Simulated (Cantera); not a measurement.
Feed: 1 mol TEOS, 4.3 mol H2O, 110 mol N2, 0.32 mol O3, held at 13300 Pa.

Cantera equilibrium calculation (NASA polynomials, part measured and part estimated; ideal gas, pure solids and liquids). Candidate condensed phases: C, C6H6, C7H8, C8H18, H2O, Si, SiC, SiO2, Si2N2O, Si3N4; 151 gas species. The feed counts by its element totals alone. N2 is the only nitrogen source here; it is nearly inert below about 1500 K, so the nitride shown seldom forms there in practice. Mutual solubility and eutectic melting of coexisting phases are not modelled. The tables hold silica as quartz up to 1696 K and as liquid above; real silica turns to tridymite and cristobalite and melts near 1996 K. The numbers say what is thermodynamically allowed, not how fast it happens.

Over these rows the condensed part is SiO2(β-quartz) + Si2N2O(s). Partial pressures as log10 of bar:

```json
[
 {"T (K)": "1425", "1000/T (1/K)": "0.7018", "log p SiO": "-6.25", "log p N2": "-0.96", "log p H2": "-1.84", "log p CO": "-2.09"},
 {"T (K)": "1450", "1000/T (1/K)": "0.6897", "log p SiO": "-5.94", "log p N2": "-0.96", "log p H2": "-1.84", "log p CO": "-2.09"},
 {"T (K)": "1475", "1000/T (1/K)": "0.6780", "log p SiO": "-5.63", "log p N2": "-0.96", "log p H2": "-1.84", "log p CO": "-2.09"},
 {"T (K)": "1500", "1000/T (1/K)": "0.6667", "log p SiO": "-5.33", "log p N2": "-0.96", "log p H2": "-1.84", "log p CO": "-2.09"},
 {"T (K)": "1525", "1000/T (1/K)": "0.6557", "log p SiO": "-5.05", "log p N2": "-0.96", "log p H2": "-1.84", "log p CO": "-2.09"},
 {"T (K)": "1550", "1000/T (1/K)": "0.6452", "log p SiO": "?", "log p N2": "-0.96", "log p H2": "-1.84", "log p CO": "-2.09"}
]
```

Q: Fit log p(SiO) = a + b·(1000/T) to the five rows, give the apparent enthalpy, and predict the row at 1550 K.

A: Means: 1000/T = 0.6784, log p = -5.640. Sxy = -0.034688, Sxx = 0.0013276, so b = -26.13 and a = -5.640 − (-26.13)×0.6784 = 12.09.
Apparent enthalpy: −19.145 × (-26.13) = 500 kJ/mol. With the condensed phases at unit activity, 1/3 SiO2(β-quartz) + 1/3 Si2N2O(s) = SiO(g) + 1/3 N2(g) links this pressure to the main gases: over the six rows their terms move log p by +0.00 in all, so the slope is close to that reaction's ΔH°. The five rows lie within 0.01 of the line.
Prediction at 1550 K: 12.09 + (-26.13)×0.6452 = -4.77. The computed value is -4.77, 0.00 from the line.
